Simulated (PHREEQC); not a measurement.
## Acid mine or pickling water (model solution)

Synthetic water in mg/L, 40 °C, pH 1.87, pe 9.5: Na 19.4; K 2.2; Ca 77.9; Mg 28; Cl 59; S(6) as SO4 1550; Pb 25.8; Cu(2) 6.24; Zn 0.393; Ba 2.75.

Valence states are taken as typed.

The numbers come from PHREEQC with the ion-association model, phreeqc.dat.

The ionic strength comes out as 0.0316 mol/kgw and the specific conductance is 8760 µS/cm. The total alkalinity comes out as -23.6 meq/kg. The charge-balance error is -6.4 %.

```json
[
 {"species": "H+", "molality": "0.0155", "activity": "0.0135", "log γ": "-0.061"},
 {"species": "HSO4-", "molality": "0.00796", "activity": "0.00671", "log γ": "-0.074"},
 {"species": "SO4-2", "molality": "0.00705", "activity": "0.00362", "log γ": "-0.289"},
 {"species": "Cl-", "molality": "0.00166", "activity": "0.00140", "log γ": "-0.076"},
 {"species": "Ca+2", "molality": "0.00137", "activity": "0.000715", "log γ": "-0.283"},
 {"species": "Na+", "molality": "0.000829", "activity": "0.000701", "log γ": "-0.073"},
 {"species": "Mg+2", "molality": "0.000701", "activity": "0.000372", "log γ": "-0.275"},
 {"species": "CaSO4", "molality": "0.000508", "activity": "0.000512", "log γ": "0.003"},
 {"species": "MgSO4", "molality": "0.000453", "activity": "0.000456", "log γ": "0.003"},
 {"species": "Cu+2", "molality": "6.86e-5", "activity": "3.64e-5", "log γ": "-0.275"},
 {"species": "CaHSO4+", "molality": "6.84e-5", "activity": "5.77e-5", "log γ": "-0.074"},
 {"species": "PbSO4", "molality": "6.05e-5", "activity": "6.09e-5", "log γ": "0.003"},
 {"species": "Pb+2", "molality": "5.92e-5", "activity": "2.99e-5", "log γ": "-0.297"},
 {"species": "K+", "molality": "5.46e-5", "activity": "4.58e-5", "log γ": "-0.077"},
 {"species": "CuSO4", "molality": "2.95e-5", "activity": "2.97e-5", "log γ": "0.003"}
]
```

Precipitation was switched off in this run. Examples of supersaturated solids here: Barite, Anglesite. Others may be too. At this temperature some constants are extrapolated from 25 °C, and those without enthalpy data are left unchanged.
